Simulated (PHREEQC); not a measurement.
1.9 mol of Quartz (SiO2) reacts with 1 kg of water at 40 °C by the database's rate law, with 0.57 m² per mol, salt factor 1. O2 is buffered at 0.21 atm. No CO2 enters from the air. Nothing may precipitate in this run.

Base run: PHREEQC, ion-association model, phreeqc.dat. Each further column changes one thing. The table gives pH.

```json
[
 {"time (s)": "1250000", "base": "6.77", "surface area ten times larger": "6.76", "temperature from 40 to 55 °C": "6.57"},
 {"time (s)": "3750000", "base": "6.77", "surface area ten times larger": "6.76", "temperature from 40 to 55 °C": "6.57"},
 {"time (s)": "5000000", "base": "6.77", "surface area ten times larger": "6.76", "temperature from 40 to 55 °C": "6.56"},
 {"time (s)": "7500000", "base": "6.77", "surface area ten times larger": "6.75", "temperature from 40 to 55 °C": "6.56"},
 {"time (s)": "1.00e7", "base": "6.76", "surface area ten times larger": "6.75", "temperature from 40 to 55 °C": "6.56"},
 {"time (s)": "1.12e7", "base": "6.76", "surface area ten times larger": "6.74", "temperature from 40 to 55 °C": "6.56"},
 {"time (s)": "1.38e7", "base": "6.76", "surface area ten times larger": "6.74", "temperature from 40 to 55 °C": "6.56"},
 {"time (s)": "1.62e7", "base": "6.76", "surface area ten times larger": "6.74", "temperature from 40 to 55 °C": "6.56"},
 {"time (s)": "1.75e7", "base": "6.76", "surface area ten times larger": "6.73", "temperature from 40 to 55 °C": "6.56"},
 {"time (s)": "2.00e7", "base": "6.76", "surface area ten times larger": "6.73", "temperature from 40 to 55 °C": "6.56"}
]
```

At this temperature some constants are extrapolated from 25 °C, and those without enthalpy data are left unchanged.
